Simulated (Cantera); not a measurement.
**Reactions in the system H-N-Nb-O**

Standard-state values (1 bar) from the NASA 1993 polynomials, evaluated with Cantera. Values are per mole of reaction as written; species without (g) are pure solids or liquids, kept so even where they would boil at 1 bar. NbO: taken at fixed stoichiometry.

3 H2O(g) + 3 NbO + 2 N(g) ⇌ 2 NH3(g) + 3 NbO2

| T (K) | ΔH° (kJ) | ΔS° (J/K) | ΔG° (kJ) | log10 K | condensed phases |
|---|---|---|---|---|---|
| 300 | -1437.7 | -462.3 | -1299.0 | 226.17 | NbO(s), NbO2(s) |
| 1848 | -1383.5 | -415.4 | -615.9 | 17.41 | NbO(s), NbO2(s) |
| 1948 | -1381.7 | -414.4 | -574.4 | 15.40 | NbO(s), NbO2(s) |
| 2048 | -1380.2 | -413.7 | -533.0 | 13.59 | NbO(s), NbO2(s) |
| 2148 | -1379.0 | -413.1 | -491.7 | 11.96 | NbO(s), NbO2(s) |
| 2248 | -1355.6 | -400.5 | -455.3 | 10.58 | NbO(l), NbO2(l) |
| 2348 | -1351.5 | -398.7 | -415.3 | 9.24 | NbO(l), NbO2(l) |
| 2448 | -1347.4 | -397.0 | -375.6 | 8.01 | NbO(l), NbO2(l) |
| 2548 | -1343.3 | -395.3 | -335.9 | 6.89 | NbO(l), NbO2(l) |
| 2648 | -1339.2 | -393.8 | -296.5 | 5.85 | NbO(l), NbO2(l) |
